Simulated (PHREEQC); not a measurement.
H3PO4 is added in steps, without added water, to 1 kg of water holding 0.0057 mol HF, 0.14 mol (CH3)4NF and 9.3e-05 mol (NH4)2SiF6, at 25 °C. Oxygen alone is held at its pressure in air (log pO2 = -0.68). No CO2 enters from the air. Solids allowed: SiO2(a). Others were left out.

Base run: PHREEQC, ion-association model, wateq4f.dat. Each further column changes one thing. The table gives pH.

```csv
H3PO4 added (mol),base,0.003 mol/kgw NaCl added,(NH4)2SiF6 from 9.3e-05 to 1.86e-05 mol/kgw,HF left out,no solid may form
0,4.61,4.61,4.61,6.16,4.61
0.01137,4.08,4.08,4.08,4.26,4.08
0.02844,3.70,3.70,3.70,3.78,3.70
0.03981,3.53,3.53,3.53,3.59,3.53
0.05119,3.38,3.38,3.38,3.42,3.38
0.06256,3.25,3.24,3.25,3.28,3.25
0.07963,3.07,3.07,3.07,3.10,3.07
0.091,2.96,2.96,2.96,2.98,2.96
```

(CH3)4N+ isn't in the database: it is added as a free cation with an ion size of 4 Å. wateq4f.dat counts part of the HF as a dimer, H2F2, which phreeqc.dat doesn't know; its constant is uncertain. H3PO4, which wateq4f.dat lacks, is added to it with the constant of phreeqc.dat. SiF6-2 is the database's only silicon fluoride. Solids allowed in the column '0.003 mol/kgw NaCl added': SiO2(a), Halite.
